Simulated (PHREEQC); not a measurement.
PHREEQC input (ion-association model, wateq4f.dat):

```
SOLUTION 1
  temp 25
  units mol/kgw
  pH 7 charge
  F 0.00016
  K 0.00016
  Si 6.1e-06
  S(6) 0.00057
END
```

Output (species under 1e-10 mol/kgw left out):

```
Initial solution 1.

-----------------------------Solution composition------------------------------

	Elements           Molality       Moles

	F                 1.600e-04   1.600e-04
	K                 1.600e-04   1.600e-04
	S(6)              5.700e-04   5.700e-04
	Si                6.100e-06   6.100e-06

----------------------------Description of solution----------------------------

                                       pH  =   3.017      Charge balance
                                       pe  =   4.000
                        Activity of water  =   1.000
                 Ionic strength (mol/kgw)  =   1.690e-03
                       Mass of water (kg)  =   1.000e+00
                 Total alkalinity (eq/kg)  =  -1.140e-03
                       Temperature (°C)  =  25.00
                  Electrical balance (eq)  =  -2.395e-18
 Percent error, 100*(Cat-|An|)/(Cat+|An|)  =  -0.00
                               Iterations  =   7
                                  Total H  = 1.110136e+02
                                  Total O  = 5.550852e+01

----------------------------Distribution of species----------------------------

                                               Log       Log       Log    mole V
   Species          Molality    Activity  Molality  Activity     Gamma  cm³/mol

   H+              1.004e-03   9.620e-04    -2.998    -3.017    -0.019      0.00
   H2O             5.551e+01   1.000e+00     1.744    -0.000     0.000     18.07
F             1.600e-04
   HF              9.264e-05   9.268e-05    -4.033    -4.033     0.000     (0)
   F-              6.727e-05   6.424e-05    -4.172    -4.192    -0.020     (0)
   HF2-            2.392e-08   2.284e-08    -7.621    -7.641    -0.020     (0)
   H2F2            2.237e-08   2.238e-08    -7.650    -7.650     0.000     (0)
K             1.600e-04
   K+              1.595e-04   1.523e-04    -3.797    -3.817    -0.020     (0)
   KSO4-           4.918e-07   4.702e-07    -6.308    -6.328    -0.020     (0)
S(6)          5.700e-04
   SO4-2           5.265e-04   4.393e-04    -3.279    -3.357    -0.079     (0)
   HSO4-           4.300e-05   4.109e-05    -4.367    -4.386    -0.020     (0)
   KSO4-           4.918e-07   4.702e-07    -6.308    -6.328    -0.020     (0)
Si            6.100e-06
   H4SiO4          6.100e-06   6.102e-06    -5.215    -5.215     0.000     (0)

------------------------------Saturation indices-------------------------------

  Phase               SI** log IAP   log K(298 K,   1 atm)

  Chalcedony       -1.66     -5.21   -3.55  SiO2
  Cristobalite     -1.63     -5.21   -3.59  SiO2
  H2(g)           -14.03    -17.18   -3.15  H2
  H2O(g)           -1.51     -0.00    1.51  H2O
  O2(g)           -55.12    -58.01   -2.89  O2
  Quartz           -1.23     -5.21   -3.98  SiO2
  Silicagel        -2.20     -5.21   -3.02  SiO2
  SiO2(a)          -2.50     -5.21   -2.71  SiO2

**For a gas, SI = log10(fugacity). Fugacity = pressure * phi / 1 atm.
  For ideal gases, phi = 1.
```

No solid was allowed to form. SiF6-2 is the database's only silicon fluoride. Rows of some solids may be left out of the saturation table. The pe isn't typed and stays at its default of 4, so the indices of metals, sulfur and redox gases mean little.
